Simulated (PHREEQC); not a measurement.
Part of a PHREEQC output (ion-association model, phreeqc.dat) (species under 1e-09 mol/kgw left out):

```
Initial solution 1.

-----------------------------Solution composition------------------------------

	Elements           Molality       Moles

	C(4)              3.556e-02   3.556e-02  Equilibrium with CO2(g)
	Cu(2)             3.000e-04   3.000e-04
	K                 1.960e-03   1.960e-03
	N(5)              2.600e-04   2.600e-04
	S(6)              3.000e-04   3.000e-04

----------------------------Description of solution----------------------------

                                       pH  =   4.999      Charge balance
                                       pe  =   4.000
    Specific Conductance (µS/cm,  25°C)  = 288
                        Density (g/cm³)  =   0.99755
                               Volume (L)  =   1.00420
                        Activity of water  =   0.999
                 Ionic strength (mol/kgw)  =   2.898e-03
                       Mass of water (kg)  =   1.000e+00
                 Total alkalinity (eq/kg)  =   1.700e-03
                       Total CO2 (mol/kg)  =   3.556e-02
                       Temperature (°C)  =  25.00
                  Electrical balance (eq)  =   4.770e-18
 Percent error, 100*(Cat-|An|)/(Cat+|An|)  =   0.00
                               Iterations  =   9
                                  Total H  = 1.110141e+02
                                  Total O  = 5.558103e+01

----------------------------Distribution of species----------------------------

                                               Log       Log       Log    mole V
   Species          Molality    Activity  Molality  Activity     Gamma  cm³/mol

   H+              1.059e-05   1.003e-05    -4.975    -4.999    -0.024      0.00
   OH-             1.070e-09   1.008e-09    -8.971    -8.996    -0.026     -4.08
   H2O             5.551e+01   9.993e-01     1.744    -0.000     0.000     18.07
C(4)          3.556e-02
   CO2             3.382e-02   3.384e-02    -1.471    -1.471     0.000     34.43
   HCO3-           1.588e-03   1.499e-03    -2.799    -2.824    -0.025     24.71
   CuHCO3+         1.117e-04   1.053e-04    -3.952    -3.977    -0.026     (0)
   (CO2)2          2.100e-05   2.102e-05    -4.678    -4.677     0.000     68.87
   CuCO3           5.273e-06   5.276e-06    -5.278    -5.278     0.000     (0)
   CO3-2           8.828e-09   7.008e-09    -8.054    -8.154    -0.100     -5.19
Cu(2)         3.000e-04
   Cu+2            1.762e-04   1.402e-04    -3.754    -3.853    -0.099    -26.54
   CuHCO3+         1.117e-04   1.053e-04    -3.952    -3.977    -0.026     (0)
   CuSO4           6.575e-06   6.579e-06    -5.182    -5.182     0.000     13.09
   CuCO3           5.273e-06   5.276e-06    -5.278    -5.278     0.000     (0)
   CuOH+           1.481e-07   1.397e-07    -6.829    -6.855    -0.026     (0)
   Cu(OH)2         2.904e-08   2.906e-08    -7.537    -7.537     0.000     (0)
   Cu2(OH)2+2      1.080e-08   8.534e-09    -7.966    -8.069    -0.102     (0)
K             1.960e-03
   K+              1.957e-03   1.844e-03    -2.708    -2.734    -0.026      9.03
   KSO4-           3.155e-06   2.978e-06    -5.501    -5.526    -0.025     34.13
N(5)          2.600e-04
   NO3-            2.600e-04   2.449e-04    -3.585    -3.611    -0.026     29.51
S(6)          3.000e-04
   SO4-2           2.900e-04   2.298e-04    -3.538    -3.639    -0.101     14.60
   CuSO4           6.575e-06   6.579e-06    -5.182    -5.182     0.000     13.09
   KSO4-           3.155e-06   2.978e-06    -5.501    -5.526    -0.025     34.13
   HSO4-           2.378e-07   2.242e-07    -6.624    -6.649    -0.026     40.30

------------------------------Saturation indices-------------------------------

  Phase               SI** log IAP   log K(298 K,   1 atm)

  CO2(g)           -0.00     -1.47   -1.47  CO2	 Pressure   1.0 atm, phi 0.994
  H2(g)           -18.05    -21.15   -3.10  H2
  H2O(g)           -1.50     -0.00    1.50  H2O
  O2(g)           -47.19    -50.09   -2.89  O2

**For a gas, SI = log10(fugacity). Fugacity = pressure * phi / 1 atm.
  For ideal gases, phi = 1.
```

### Question
What share of the Cu does its main species hold, and what mean charge does dissolved Cu carry?

### Answer
Cu+2 holds 59 % of the Cu; over all its species the charge per Cu is 1.55.

No solid was allowed to form. Rows of some solids may be left out of the saturation table. The pe isn't typed and stays at its default of 4, so the indices of metals, sulfur and redox gases mean little. The printed conductance leaves out ions that have no diffusion coefficient in the database.
